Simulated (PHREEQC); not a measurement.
Arsenic or selenium liquor: speciation

Consider water at 89 °C with 0.061 mol H3AsO3 and 0.0065 mol NaHCO3 per kg of water. Closed to the air; pH follows from the charge balance.

Equilibrium calculation in PHREEQC: ion-association model, wateq4f.dat.

Each row changes one thing in this solution. Precipitation was switched off in this run.

| case | pH | ionic strength (mol/kgw) | HCO3- (mol/kgw) | CO2 (mol/kgw) | H2AsO3- (mol/kgw) | NaHCO3 (mol/kgw) | SI of Arsenolite (As2O3) | SI of Nahcolite (NaHCO3) |
|---|---|---|---|---|---|---|---|---|
| as made | 6.74 | 0.00649 | 0.00466 | 0.00182 | 0.00181 | 1.40e-5 | -2.00 | -4.54 |
| NaHCO3 from 0.0065 to 0.00585 mol/kgw | 6.72 | 0.00584 | 0.00412 | 0.00171 | 0.00171 | 1.13e-5 | -2.00 | -4.63 |
| temperature from 89 to 55 °C | 6.93 | 0.00649 | 0.00537 | 0.00111 | 0.00110 | 1.64e-5 | -1.54 | -4.24 |
| NaHCO3 from 0.0065 to 0.00325 mol/kgw | 6.57 | 0.00325 | 0.00204 | 0.00121 | 0.00121 | 3.23e-6 | -1.99 | -5.17 |
| H3AsO3 from 0.061 to 0.0549 mol/kgw | 6.77 | 0.00649 | 0.00474 | 0.00174 | 0.00173 | 1.43e-5 | -2.10 | -4.53 |
| NaHCO3 from 0.0065 to 0.00975 mol/kgw | 6.83 | 0.00971 | 0.00741 | 0.00229 | 0.00228 | 3.22e-5 | -2.01 | -4.18 |
| NaHCO3 from 0.0065 to 0.00065 mol/kgw | 6.12 | 0.000651 | 0.000237 | 0.000413 | 0.000414 | 8.09e-8 | -1.98 | -6.78 |
| diluted 10-fold with water | 6.77 | 0.000650 | 0.000467 | 0.000183 | 0.000180 | 1.60e-7 | -4.01 | -6.48 |

Away from 25 °C the constants follow the database's enthalpies or fits; those with neither stay at their 25 °C values.
